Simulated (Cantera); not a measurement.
Charge: 1 mol (CH3)2SiCl2, 10 mol H2.

Equilibrium computed with Cantera from the NASA thermochemical tables; the gas is ideal and each condensed phase is pure. Candidate condensed phases: C, C6H6, C7H8, C8H18, Si, SiC; 109 gas species. The feed counts by its element totals alone. The tables' values for SiCl3 are old estimates. Equilibrium is a limit: real reactors are often held back by kinetics, nucleation or transport.

Stable condensed phases, one row left out:

```
T in °C \ P in Pa
            100    200    400    790   1600   3200   6300  13000  25000  50000 100000
   2175       A      A      A      A      A      B      B      B      B      B      B
   2075       A      A      A      B      B      B      B      B      B      B      B
   1975       A      B      B      B      B      B      B      B      B      B      B
   1775       B      B      B      B      B      B      B      B      B      B      B
   1675       B      B      B      B      B      B      B      B      B      B      B
   1575       B      B      B      B      B      B      B      B      B      B      B
   1475       B      B      B      B      B      B      B      B      B      B      B
   1375       B      B      B      B      B      B      B      B      B      B      B
   1275       B      B      B      B      B      B      B      B      B      B      B
```

A: C; B: C + SiC.

Problem. Give the row for 1875 °C.

Solution. 100: C + SiC; 200: C + SiC; 400: C + SiC; 790: C + SiC; 1600: C + SiC; 3200: C + SiC; 6300: C + SiC; 13000: C + SiC; 25000: C + SiC; 50000: C + SiC; 100000: C + SiC.
